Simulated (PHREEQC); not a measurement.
PHREEQC input (ion-association model, wateq4f.dat):

```
SOLUTION_MASTER_SPECIES
  An  An-  0  An  62.0  # stands for a non-complexing anion
SOLUTION_SPECIES
  An- = An-
    -log_k 0
    -gamma 3.0 0
  PO4-3 + 3H+ = H3PO4  # constants of phreeqc.dat
    -log_k 21.721
    -delta_h -10.1 kJ
PHASES
  Fix_H+
    H+ = H+
    -log_k 0
SOLUTION 1
  temp 25
  units mmol/kgw
  pH 7 charge
  P 0.00078
  Na 300.063
  Cl 0.00198
  Pb 0.00099
  As(3) 0.062
  An 300
END
SELECTED_OUTPUT 1
  -reset false
  -pH true
  -pe true
  -ionic_strength true
  -water true
  -totals As Cl Na P Pb As(3) As(5)
  -molalities Hfo_wOH Hfo_wOH2+ Hfo_wO- Hfo_sOH Hfo_sOH2+ Hfo_sO- Hfo_wH2AsO3 Hfo_wH2PO4 Hfo_wHPO4- Hfo_wPO4-2
    Hfo_sOPb+ Hfo_wOPb+
  -saturation_indices Litharge Cotunnite Laurionite Clpyromorphite Hxypyromorphite Arsenolite Halite
USER_PUNCH 1
  -headings sigma psi
  10 PUNCH EDL("sigma", "Hfo"), EDL("psi", "Hfo")
PRINT
  -reset false
USE solution 1
SURFACE 1
  Hfo_wOH 0.00047191 600 0.21
  Hfo_sOH 1.17978e-05
EQUILIBRIUM_PHASES 1
  Fix_H+ -3 HAn 10
    -force_equality true
END
# ... the last block is repeated for the other 16 points of pH, with NaOH or the acid as the point needs
```

Selected output (columns that matter, 9 of 17 rows; pH added in front):

```
pH	mu	As	Na	P	Pb	m_Hfo_wOH	si_Litharge	si_Cotunnite	si_Clpyromorphite	si_Hxypyromorphite	si_Arsenolite	si_Halite	sigma	psi
3	0.30157	3.5515e-05	0.30006	6.9906e-10	9.8236e-07	2.6808e-06	-13.271	-13.517	-22.847	-35.621	-7.4461	-8.1154	0.34737	0.12262
3.75	0.3005	1.4094e-05	0.30006	5.2851e-10	8.0049e-07	1.2215e-05	-11.86	-13.606	-19.055	-31.079	-8.2486	-8.1151	0.32327	0.11908
4.5	0.30029	4.2907e-06	0.30006	2.9213e-10	1.3352e-07	4.8334e-05	-11.137	-14.384	-19.205	-30.479	-9.2816	-8.115	0.28693	0.11311
5.25	0.30021	1.7059e-06	0.30006	2.0149e-10	6.3055e-09	0.00012704	-10.964	-15.71	-21.854	-32.378	-10.083	-8.115	0.22111	0.10015
6	0.30016	1.0195e-06	0.30006	2.5962e-10	3.0078e-10	0.00021517	-10.788	-17.034	-23.836	-33.61	-10.531	-8.115	0.14444	0.079591
6.75	0.30012	7.9782e-07	0.30006	7.2965e-10	1.5838e-11	0.00027728	-10.581	-18.327	-25.201	-34.225	-10.748	-8.115	0.080609	0.053963
7.5	0.30008	7.3856e-07	0.30006	4.98e-09	9.7799e-13	0.00030783	-10.367	-19.613	-26.239	-34.513	-10.838	-8.115	0.032475	0.024969
8.25	0.30006	8.2778e-07	0.30006	5.2564e-08	9.9875e-14	0.00031441	-10.147	-20.893	-27.163	-34.688	-10.857	-8.115	-0.0073257	-0.0058446
9	0.30005	1.4722e-06	0.30008	3.6397e-07	2.5244e-14	0.00030054	-9.8883	-22.134	-28.573	-35.347	-10.828	-8.115	-0.049017	-0.036138
```

Complexes and solids missing from the database can't appear. H3PO4, which wateq4f.dat lacks, is added to it with the constant of phreeqc.dat. The database has no phosphate complexes of Pb. The oxide is taken as insoluble; below pH 4 it would dissolve.
